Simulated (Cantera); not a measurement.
Predominance diagram of Fe at 925 K against the partial pressures of O₂ and H₂O (log10, bar). Cantera with NASA thermochemical tables; ideal gases at 1 bar, condensed phases pure. Candidates: Fe(α), FeO(s), Fe(OH)₂(s), Fe(OH)₃(s), Fe₂O₃(s), Fe₃O₄(s). Only these pure phases compete in this equilibrium. FeO: taken at fixed stoichiometry.

### Question
Which phase is stable at these pairs, and which metal-bearing vapour leads over it? (-1.9, 0); (-15.1, -5.8); (-9.3, -15.3); (-21, -5.8); (-1.9, -9.6); (-16.6, -17.2); (-7.8, -1.9)

### Answer
```
log p(O₂)  log p(H₂O)     phase  chief vapour  log p (bar)
---------  ----------  --------  ------------  -----------
-1.9                0  Fe₂O₃(s)       Fe(OH)₂        -12.7
-15.1            -5.8  Fe₃O₄(s)       Fe(OH)₂        -15.4
-9.3            -15.3  Fe₂O₃(s)           FeO        -22.6
-21              -5.8    FeO(s)       Fe(OH)₂        -14.5
-1.9             -9.6  Fe₂O₃(s)       Fe(OH)₂        -22.3
-16.6           -17.2  Fe₃O₄(s)            Fe        -19.8
-7.8             -1.9  Fe₂O₃(s)       Fe(OH)₂        -13.1
```
